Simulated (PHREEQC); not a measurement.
Part of a PHREEQC output (ion-association model, wateq4f.dat) (species under 1e-09 mol/kgw left out):

```
Initial solution 1.

-----------------------------Solution composition------------------------------

	Elements           Molality       Moles

	Cl                1.940e-05   1.940e-05
	N(5)              3.400e-03   3.400e-03
	Na                5.400e-03   5.400e-03
	Ni                8.600e-06   8.600e-06
	Pb                1.700e-03   1.700e-03
	S(6)              2.700e-03   2.700e-03

----------------------------Description of solution----------------------------

                                       pH  =   5.338      Charge balance
                                       pe  =   4.000
                        Activity of water  =   1.000
                 Ionic strength (mol/kgw)  =   1.083e-02
                       Mass of water (kg)  =   1.000e+00
                 Total alkalinity (eq/kg)  =  -2.200e-06
                       Temperature (°C)  =  25.00
                  Electrical balance (eq)  =   1.500e-14
 Percent error, 100*(Cat-|An|)/(Cat+|An|)  =   0.00
                               Iterations  =   6
                                  Total H  = 1.110124e+02
                                  Total O  = 5.552722e+01

----------------------------Distribution of species----------------------------

                                               Log       Log       Log    mole V
   Species          Molality    Activity  Molality  Activity     Gamma  cm³/mol

   H+              5.038e-06   4.589e-06    -5.298    -5.338    -0.041      0.00
   OH-             2.433e-09   2.181e-09    -8.614    -8.661    -0.047     (0)
   H2O             5.551e+01   9.998e-01     1.744    -0.000     0.000     18.07
Cl            1.940e-05
   Cl-             1.886e-05   1.692e-05    -4.724    -4.772    -0.047     (0)
   PbCl+           5.375e-07   4.830e-07    -6.270    -6.316    -0.046     (0)
N(5)          3.400e-03
   NO3-            3.364e-03   3.011e-03    -2.473    -2.521    -0.048     (0)
   PbNO3+          3.555e-05   3.194e-05    -4.449    -4.496    -0.046     (0)
Na            5.400e-03
   Na+             5.363e-03   4.825e-03    -2.271    -2.316    -0.046     (0)
   NaSO4-          3.695e-05   3.333e-05    -4.432    -4.477    -0.045     (0)
Ni            8.600e-06
   Ni+2            7.320e-06   4.774e-06    -5.135    -5.321    -0.186     (0)
   NiSO4           1.280e-06   1.283e-06    -5.893    -5.892     0.001     (0)
Pb            1.700e-03
   Pb+2            1.100e-03   7.171e-04    -2.959    -3.144    -0.186     (0)
   PbSO4           5.544e-04   5.558e-04    -3.256    -3.255     0.001     (0)
   PbNO3+          3.555e-05   3.194e-05    -4.449    -4.496    -0.046     (0)
   Pb(SO4)2-2      6.164e-06   4.020e-06    -5.210    -5.396    -0.186     (0)
   PbOH+           3.390e-06   3.047e-06    -5.470    -5.516    -0.046     (0)
   PbCl+           5.375e-07   4.830e-07    -6.270    -6.316    -0.046     (0)
   Pb2OH+3         1.280e-07   4.892e-08    -6.893    -7.311    -0.418     (0)
S(6)          2.700e-03
   SO4-2           2.094e-03   1.378e-03    -2.679    -2.861    -0.182     (0)
   PbSO4           5.544e-04   5.558e-04    -3.256    -3.255     0.001     (0)
   NaSO4-          3.695e-05   3.333e-05    -4.432    -4.477    -0.045     (0)
   Pb(SO4)2-2      6.164e-06   4.020e-06    -5.210    -5.396    -0.186     (0)
   NiSO4           1.280e-06   1.283e-06    -5.893    -5.892     0.001     (0)
   HSO4-           6.835e-07   6.148e-07    -6.165    -6.211    -0.046     (0)

------------------------------Saturation indices-------------------------------

  Phase               SI** log IAP   log K(298 K,   1 atm)

  Anglesite         1.78     -6.01   -7.79  PbSO4
  Bunsenite        -7.09      5.36   12.45  NiO
  Cotunnite        -7.92    -12.69   -4.77  PbCl2
  H2(g)           -18.68    -21.83   -3.15  H2
  H2O(g)           -1.51     -0.00    1.51  H2O
  Halite           -8.67     -7.09    1.58  NaCl
  Larnakite         1.81      1.53   -0.28  PbO:PbSO4
  Litharge         -5.19      7.53   12.72  PbO
  Massicot         -5.38      7.53   12.91  PbO
  Minium          -32.42     41.27   73.69  Pb3O4
  Mirabilite       -6.38     -7.49   -1.11  Na2SO4:10H2O
  Morenosite       -5.82     -8.18   -2.36  NiSO4:7H2O
  Ni(OH)2          -5.44      5.36   10.80  Ni(OH)2
  Ni4(OH)6SO4     -24.12      7.88   32.00  Ni4(OH)6SO4
  O2(g)           -45.83    -48.73   -2.89  O2
  Pb(OH)2          -0.62      7.53    8.15  Pb(OH)2
  Pb2O(OH)2       -11.14     15.06   26.20  PbO:Pb(OH)2
  Pb2O3           -27.30     33.74   61.04  Pb2O3
  Pb3O2SO4         -1.34      9.06   10.40  PbSO4:2PbO
  Pb4(OH)6SO4      -4.51     16.59   21.10  Pb4(OH)6SO4
  Pb4O3SO4         -5.51     16.59   22.10  PbSO4:3PbO
  PbMetal         -15.41    -11.14    4.27  Pb
  PbO:0.3H2O       -5.45      7.53   12.98  PbO:0.33H2O
  Plattnerite     -23.09     26.21   49.30  PbO2
  Retgersite       -6.14     -8.18   -2.04  NiSO4:6H2O
  Thenardite       -7.31     -7.49   -0.18  Na2SO4

**For a gas, SI = log10(fugacity). Fugacity = pressure * phi / 1 atm.
  For ideal gases, phi = 1.
```

What share of the Ni does its main species hold, and what mean charge does dissolved Ni carry?

Ni+2 holds 85 % of the Ni; over all its species the charge per Ni is 1.70.

Precipitation was switched off in this run. The solution is supersaturated, for example in Anglesite, Larnakite, so a real one may precipitate; this is no full list. Rows of some solids may be left out of the saturation table. The pe isn't typed and stays at its default of 4, so the indices of metals, sulfur and redox gases mean little.
